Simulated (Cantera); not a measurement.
**Dilute partial oxidation**

An isothermal, constant-pressure homogeneous reactor starts with C2H6 : O2 : N2 = 0.015 : 0.0021 : 1 (molar parts), equivalence ratio 25, at 1325 K and 530000 Pa.

Computed with Cantera and GRI-Mech 3.0 (53 species, 325 reactions). GRI-Mech 3.0 stops at C3 and has no aromatics, soot or wall deposition, so with more carbon than oxygen in the feed, carbon stays in small species such as C2H2 where larger ones or solid carbon would form.

| t (s) | x C2H6 | x O2 | x C2H4 | x NO | x HCN | x H | x CH2CO |
|---|---|---|---|---|---|---|---|
| 9.00e-6 | 0.0147 | 0.00206 | 1.65e-6 | <1e-12 | <1e-12 | 1.19e-7 | 4.83e-12 |
| 2.87e-5 | 0.0147 | 0.00206 | 4.01e-5 | <1e-12 | <1e-12 | 8.44e-7 | 2.97e-9 |
| 9.16e-5 | 0.0142 | 0.00204 | 0.000492 | 6.12e-12 | 1.98e-11 | 2.22e-6 | 4.79e-7 |
| 0.000292 | 0.0121 | 0.00194 | 0.00239 | 4.62e-11 | 1.51e-10 | 2.77e-6 | 1.24e-5 |
| 0.000932 | 0.00613 | 0.00143 | 0.00716 | 2.46e-10 | 8.81e-10 | 4.06e-6 | 0.000143 |
| 0.00297 | 0.000688 | 0.000346 | 0.00894 | 8.22e-10 | 5.25e-9 | 2.96e-6 | 0.000298 |
| 0.00949 | 7.22e-5 | 6.47e-5 | 0.00676 | 6.82e-10 | 6.82e-9 | 9.99e-7 | 0.000120 |
| 0.0303 | 2.16e-5 | 1.24e-5 | 0.00484 | 5.80e-10 | 7.07e-9 | 4.35e-7 | 2.30e-5 |
| 0.0965 | 1.14e-5 | 1.35e-6 | 0.00328 | 5.11e-10 | 7.10e-9 | 2.55e-7 | 1.32e-6 |
| 0.308 | 7.44e-6 | 1.67e-8 | 0.00231 | 3.85e-10 | 7.10e-9 | 2.06e-7 | 8.92e-8 |
| 0.983 | 6.66e-6 | <1e-12 | 0.00212 | 1.65e-10 | 7.12e-9 | 1.87e-7 | 7.92e-8 |
| 3.13 | 6.07e-6 | <1e-12 | 0.00199 | 1.47e-11 | 7.16e-9 | 1.60e-7 | 7.50e-8 |
| 10.0 | 5.32e-6 | <1e-12 | 0.00175 | <1e-12 | 7.22e-9 | 1.24e-7 | 6.78e-8 |
x: mole fraction; the columns are a selection and need not sum to one.

Equilibrium at this temperature and pressure: C2H6 1.77e-6, O2 <1e-12, C2H4 0.000376, NO <1e-12, HCN 0.0158, H 1.08e-7, CH2CO 3.47e-9 (gas phase only).
